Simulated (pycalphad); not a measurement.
An equivalent pycalphad script:

```python
from pycalphad import Database, equilibrium, calculate, variables as v
import numpy as np
db = Database('COST507.tdb')
comps = ['TI', 'MN', 'SI', 'VA']
phases = ['ALPHA_TIMN', 'BCC_A2', 'BETA_TIMN', 'CBCC_A12', 'CUB_A13', 'DIAMOND_A4', 'FCC_A1', 'HCP_A3', 'LAVES_C14', 'LIQUID', 'MN11SI19', 'MN3SI', 'MN3TI', 'MN4TI', 'MN5SI3', 'MN6SI', 'MN9SI2', 'MNSI', 'SI2TI', 'SI3TI5', 'SI4TI5', 'SITI', 'SITI3']
eq = equilibrium(db, comps, phases, {v.X('MN'): 0.0062, v.X('SI'): 0.0048, v.T: np.arange(2600, 499, -75), v.P: 101325, v.N: 1}, output=['HM', 'SM'])
```

CALPHAD calculation (pycalphad, COST 507 light-alloy database (1999)), 1 atm. No gas phase is included, though pure Mn would boil below 2327 °C. These are 1990s assessments: newer ones move some temperatures and phases. The system is extrapolated from its subsystems; higher-order compounds may be missing. Phase fractions are per mole of atoms. Diffusion is slow at the low end, where real alloys seldom reach equilibrium.

Results at three of the temperatures:

```
T = 1175.00 K, P = 101325 Pa, N = 1 mol of atoms
G = -58113 J/mol, H = 29645 J/mol, S = 74.69 J/(mol K)  (SER reference)
chemical potentials (J/mol): Ti -56894, Mn -108680, Si -243973
phase             fraction      x(Ti)      x(Mn)      x(Si)
BCC_A2              1.0000     0.9890     0.0062     0.0048
```

```
T = 1100.00 K, P = 101325 Pa, N = 1 mol of atoms
G = -52651 J/mol, H = 24100 J/mol, S = 69.77 J/(mol K)  (SER reference)
chemical potentials (J/mol): Ti -51535, Mn -90366, Si -233792
phase             fraction      x(Ti)      x(Mn)      x(Si)
HCP_A3              0.7554     0.9946     0.0017     0.0037
BCC_A2              0.2446     0.9716     0.0201     0.0083
```

```
T = 500.00 K, P = 101325 Pa, N = 1 mol of atoms
G = -17863 J/mol, H = 4377 J/mol, S = 44.48 J/(mol K)  (SER reference)
chemical potentials (J/mol): Ti -16852, Mn -31143, Si -208986
phase             fraction      x(Ti)      x(Mn)      x(Si)
HCP_A3              0.9776     0.9976    0.00011     0.0023
ALPHA_TIMN          0.0122     0.5000     0.5000       none
SITI3               0.0102     0.7500       none     0.2500
```

Changes of the phase set, refined by bisection:

| T (°C) | phases above | phases below |
|---|---|---|
| 1651.0 | liquid | bcc + liquid |
| 1585.5 | bcc + liquid | bcc |
| 861.0 | bcc | bcc + hcp |
| 755.0 | bcc + hcp | bcc + hcp + SITI3 |
| 554.1 | bcc + hcp + SITI3 | ALPHA_TIMN + hcp + SITI3 |

Database names, with the compositions (at.%) that they take in these runs: SITI3: Ti 75 Si 25; ALPHA_TIMN: Ti 50 Mn 50. BCC_A2 is bcc; HCP_A3 is hcp. An entry "none" or "no" means that the model of the phase leaves that element out.
